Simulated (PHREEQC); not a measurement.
PHREEQC input (ion-association model, phreeqc.dat):

```
SOLUTION 1
  temp 85
  units mol/kgw
  pH 7 charge
  Cl 0.56
  Sr 0.28
END
```

Output (species under 1e-10 mol/kgw left out):

```
Initial solution 1.

-----------------------------Solution composition------------------------------

	Elements           Molality       Moles

	Cl                5.600e-01   5.600e-01
	Sr                2.800e-01   2.800e-01

----------------------------Description of solution----------------------------

                                       pH  =   6.192      Charge balance
                                       pe  =   4.000
    Specific Conductance (µS/cm,  85°C)  = 105422
                        Density (g/cm³)  =   1.00620
                               Volume (L)  =   1.03795
                        Activity of water  =   0.986
                 Ionic strength (mol/kgw)  =   8.400e-01
                       Mass of water (kg)  =   1.000e+00
                 Total alkalinity (eq/kg)  =   5.053e-15
                       Temperature (°C)  =  85.00
                  Electrical balance (eq)  =   2.826e-14
 Percent error, 100*(Cat-|An|)/(Cat+|An|)  =   0.00
                               Iterations  =   4
                                  Total H  = 1.110124e+02
                                  Total O  = 5.550622e+01

----------------------------Distribution of species----------------------------

                                               Log       Log       Log    mole V
   Species          Molality    Activity  Molality  Activity     Gamma  cm³/mol

   H+              8.871e-07   6.434e-07    -6.052    -6.192    -0.139      0.00
   OH-             8.800e-07   4.907e-07    -6.056    -6.309    -0.254     -2.49
   H2O             5.551e+01   9.857e-01     1.744    -0.006     0.000     18.60
Cl            5.600e-01
   Cl-             5.600e-01   3.263e-01    -0.252    -0.486    -0.235     18.46
Sr            2.800e-01
   Sr+2            2.800e-01   5.554e-02    -0.553    -1.255    -0.703    -17.14
   SrOH+           7.036e-09   4.364e-09    -8.153    -8.360    -0.207     (0)

------------------------------Saturation indices-------------------------------

  Phase               SI** log IAP   log K(358 K,   1 atm)

  H2(g)           -20.63    -23.75   -3.12  H2
  H2O(g)           -0.25     -0.01    0.25  H2O
  O2(g)           -25.66    -28.77   -3.11  O2

**For a gas, SI = log10(fugacity). Fugacity = pressure * phi / 1 atm.
  For ideal gases, phi = 1.
```

Precipitation was switched off in this run. Caution: at this ionic strength the ion-association model is outside its range; a Pitzer model would be the better tool where its parameters exist. Complexes and solids missing from the database can't appear. Constants without temperature data keep their 25 °C values here. Rows of some solids may be left out of the saturation table. The pe isn't typed and stays at its default of 4, so the indices of metals, sulfur and redox gases mean little. Solids whose constants lack an enthalpy keep their 25 °C log K in the table.
